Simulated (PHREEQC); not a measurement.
PHREEQC input (ion-association model, wateq4f.dat):

```
SOLUTION 1
  temp 63
  units mmol/kgw
  pH 7 charge
  S(6) 0.98
  Mg 0.98
END
```

Output:

```
Initial solution 1.

-----------------------------Solution composition------------------------------

	Elements           Molality       Moles

	Mg                9.800e-04   9.800e-04
	S(6)              9.800e-04   9.800e-04

----------------------------Description of solution----------------------------

                                       pH  =   6.435      Charge balance
                                       pe  =   4.000
                        Activity of water  =   1.000
                 Ionic strength (mol/kgw)  =   3.112e-03
                       Mass of water (kg)  =   1.000e+00
                 Total alkalinity (eq/kg)  =   4.043e-17
                       Temperature (°C)  =  63.00
                  Electrical balance (eq)  =  -3.951e-16
 Percent error, 100*(Cat-|An|)/(Cat+|An|)  =  -0.00
                               Iterations  =   4
                                  Total H  = 1.110124e+02
                                  Total O  = 5.551014e+01

----------------------------Distribution of species----------------------------

                                               Log       Log       Log    mole V
   Species          Molality    Activity  Molality  Activity     Gamma  cm³/mol

   H+              3.904e-07   3.675e-07    -6.408    -6.435    -0.026      0.00
   OH-             3.158e-07   2.956e-07    -6.501    -6.529    -0.029     (0)
   H2O             5.551e+01   1.000e+00     1.744    -0.000     0.000     18.35
H(0)          1.366e-24
   H2              6.832e-25   6.837e-25   -24.165   -24.165     0.000     (0)
Mg            9.800e-04
   Mg+2            7.777e-04   6.030e-04    -3.109    -3.220    -0.111     (0)
   MgSO4           2.021e-04   2.023e-04    -3.694    -3.694     0.000     (0)
   MgOH+           1.331e-07   1.250e-07    -6.876    -6.903    -0.027     (0)
O(0)          1.343e-33
   O2              6.716e-34   6.721e-34   -33.173   -33.173     0.000     (0)
S(6)          9.800e-04
   SO4-2           7.778e-04   6.007e-04    -3.109    -3.221    -0.112     (0)
   MgSO4           2.021e-04   2.023e-04    -3.694    -3.694     0.000     (0)
   HSO4-           5.847e-08   5.478e-08    -7.233    -7.261    -0.028     (0)

------------------------------Saturation indices-------------------------------

  Phase               SI** log IAP   log K(336 K,   1 atm)

  Brucite          -4.94      9.65   14.59  Mg(OH)2
  Epsomite         -4.53     -6.44   -1.91  MgSO4:7H2O
  H2(g)           -20.87    -24.17   -3.30  H2
  H2O(g)           -0.64     -0.00    0.64  H2O
  O2(g)           -30.10    -33.17   -3.07  O2

**For a gas, SI = log10(fugacity). Fugacity = pressure * phi / 1 atm.
  For ideal gases, phi = 1.
```

No solid was allowed to form. Constants without temperature data keep their 25 °C values here. Rows of some solids may be left out of the saturation table. The pe isn't typed and stays at its default of 4, so the indices of metals, sulfur and redox gases mean little. Solids whose constants lack an enthalpy keep their 25 °C log K in the table.
